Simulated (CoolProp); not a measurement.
Values from CoolProp's reference Helmholtz-energy equation of state, Akasaka 2012.

Q: For CF3OCH3 (HFE-143m), give the phase and the cp (kJ/(kg K)), speed of sound (m/s) at 28.75 °C and 49.2 kPa.

A: 
- 28.75 °C and 49.2 kPa: gas; cp 0.930, speed of sound 165
